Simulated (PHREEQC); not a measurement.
Part of a PHREEQC output (ion-association model, phreeqc.dat) (species under 1e-09 mol/kgw left out):

```
Initial solution 1.

-----------------------------Solution composition------------------------------

	Elements           Molality       Moles

	Cl                7.600e-03   7.600e-03
	Cu(2)             3.800e-03   3.800e-03
	N(5)              1.100e+00   1.100e+00

----------------------------Description of solution----------------------------

                                       pH  =   0.096      Charge balance
                                       pe  =   4.000
    Specific Conductance (µS/cm,  58°C)  = 516409
                        Density (g/cm³)  =   1.01712
                               Volume (L)  =   1.05182
                        Activity of water  =   0.962
                 Ionic strength (mol/kgw)  =   1.111e+00
                       Mass of water (kg)  =   1.000e+00
                 Total alkalinity (eq/kg)  =  -1.100e+00
                       Temperature (°C)  =  58.00
                  Electrical balance (eq)  =   1.218e-14
 Percent error, 100*(Cat-|An|)/(Cat+|An|)  =   0.00
                               Iterations  =  10
                                  Total H  = 1.121124e+02
                                  Total O  = 5.880622e+01

----------------------------Distribution of species----------------------------

                                               Log       Log       Log    mole V
   Species          Molality    Activity  Molality  Activity     Gamma  cm³/mol

   H+              1.100e+00   8.016e-01     0.041    -0.096    -0.137      0.00
   H2O             5.551e+01   9.624e-01     1.744    -0.017     0.000     18.31
Cl            7.600e-03
   Cl-             7.539e-03   4.413e-03    -2.123    -2.355    -0.233     19.27
   CuCl+           6.040e-05   3.492e-05    -4.219    -4.457    -0.238     -2.41
   CuCl2           8.836e-08   1.141e-07    -7.054    -6.943     0.111     56.97
Cu(2)         3.800e-03
   Cu+2            3.740e-03   6.864e-04    -2.427    -3.163    -0.736    -25.29
   CuCl+           6.040e-05   3.492e-05    -4.219    -4.457    -0.238     -2.41
   CuCl2           8.836e-08   1.141e-07    -7.054    -6.943     0.111     56.97
N(5)          1.100e+00
   NO3-            1.100e+00   5.791e-01     0.041    -0.237    -0.279     32.48

------------------------------Saturation indices-------------------------------

  Phase               SI** log IAP   log K(331 K,   1 atm)

  H2(g)            -8.33    -11.47   -3.14  H2
  H2O(g)           -0.77     -0.02    0.75  H2O
  O2(g)           -56.83    -59.88   -3.06  O2

**For a gas, SI = log10(fugacity). Fugacity = pressure * phi / 1 atm.
  For ideal gases, phi = 1.
```

### Question
What share of the Cu does its main species hold, and what mean charge does dissolved Cu carry?

### Answer
Cu+2 holds 98 % of the Cu; over all its species the charge per Cu is 1.98.

No solid was allowed to form. Ionic strength above about 0.7 mol/kgw puts this run outside the model's range. Complexes and solids missing from the database can't appear. Constants without temperature data keep their 25 °C values here. Rows of some solids may be left out of the saturation table. The pe isn't typed and stays at its default of 4, so the indices of metals, sulfur and redox gases mean little. Solids whose constants lack an enthalpy keep their 25 °C log K in the table.
